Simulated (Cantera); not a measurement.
Adiabatic ignition

An adiabatic, constant-pressure homogeneous reactor starts with 20.8 % CH4, 0.316 % H2, 16.6 % O2, 62.3 % N2, at 1625 K and 0.410 bar.

Computed with Cantera and GRI-Mech 3.0 (53 species, 325 reactions).

| t (s) | T (K) | x CH4 | x H2 | x O2 | x CH2O | x H2O2 |
|---|---|---|---|---|---|---|
| 1.00e-6 | 1625 | 0.208 | 0.00316 | 0.166 | 1.16e-9 | 1.26e-9 |
| 3.03e-6 | 1625 | 0.208 | 0.00316 | 0.166 | 1.39e-8 | 9.88e-9 |
| 9.18e-6 | 1625 | 0.208 | 0.00316 | 0.166 | 1.51e-7 | 6.01e-8 |
| 2.78e-5 | 1625 | 0.208 | 0.00317 | 0.166 | 1.65e-6 | 2.33e-7 |
| 8.43e-5 | 1625 | 0.208 | 0.00319 | 0.166 | 2.05e-5 | 5.13e-7 |
| 0.000256 | 1625 | 0.207 | 0.00336 | 0.165 | 0.000261 | 7.03e-7 |
| 0.000775 | 1674 | 0.186 | 0.0122 | 0.153 | 0.00355 | 7.22e-6 |
| 0.00235 | 2376 | 0.000628 | 0.234 | 1.35e-6 | 3.35e-6 | 2.77e-10 |
| 0.00711 | 2356 | 5.38e-8 | 0.242 | 1.83e-6 | 6.89e-9 | 3.42e-10 |
| 0.0216 | 2349 | 3.08e-11 | 0.241 | 2.42e-6 | 6.17e-9 | 4.35e-10 |
| 0.0653 | 2350 | 2.65e-11 | 0.241 | 2.45e-6 | 6.17e-9 | 4.39e-10 |
| 0.198 | 2350 | 2.59e-11 | 0.241 | 2.46e-6 | 6.17e-9 | 4.40e-10 |
| 0.600 | 2350 | 2.58e-11 | 0.241 | 2.46e-6 | 6.17e-9 | 4.40e-10 |
x: mole fraction; the columns are a selection and need not sum to one.

```
Property                                                               Value
---------------------------------  -----------------------------------------
time of steepest temperature rise                                    1.01 ms
temperature at 0.600 s                                                2350 K
equilibrium temperature                                               2350 K
x(CH4) at 0.600 s                  2.58e-11 (gas-phase equilibrium 2.90e-11)
x(H2) at 0.600 s                         0.241 (gas-phase equilibrium 0.241)
x(O2) at 0.600 s                     2.46e-6 (gas-phase equilibrium 2.46e-6)
```
